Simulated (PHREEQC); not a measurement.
## Brine (model solution)

Solution (25 °C): 0.53 mol MgCl2 and 0.35 mol NaCl per kg of water. Closed to the air; pH follows from the charge balance.

All values are PHREEQC results (Pitzer model, pitzer.dat), not measurements.

Q: Give the saturation index SI = log(IAP/K) of Halite (NaCl), Bischofite (MgCl2:6H2O), Brucite (Mg(OH)2), before anything precipitates. Which could form?

A: Halite -2.21; Bischofite -5.59; Brucite -5.43. All of them are undersaturated.
